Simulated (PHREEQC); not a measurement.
Predominance of Mn at 25 °C: total Mn 3e-05 mol/kgw, Cl 0.0056, in an inert sodium salt; pH is set by adding NaOH or an inert acid, and the ionic strength runs from 0.027 to 0.43 mol/kgw over the map. No CO2 enters from the air. The second axis is log10 of total C(4) in mol/kgw; Mn is present as Mn(2), closed to oxygen. Only these solids could form: Rhodochrosite, Pyrochroite.  Each point names the form that holds most of the Mn.

All values are PHREEQC results (ion-association model, wateq4f.dat), not measurements.

Problem. Which form predominates at each of these points? (1) pH 10.33, log total C(4) -2; (2) pH 7.83, log total C(4) -5; (3) pH 10.33, log total C(4) -3.5; (4) pH 6.17, log total C(4) -3.5; (5) pH 12, log total C(4) -7.

Solution. (1) Rhodochrosite (solid); (2) Mn+2; (3) Rhodochrosite (solid); (4) Mn+2; (5) Pyrochroite (solid).

Phases and species missing from the database can't appear, and slow reactions may keep a real system off this map.
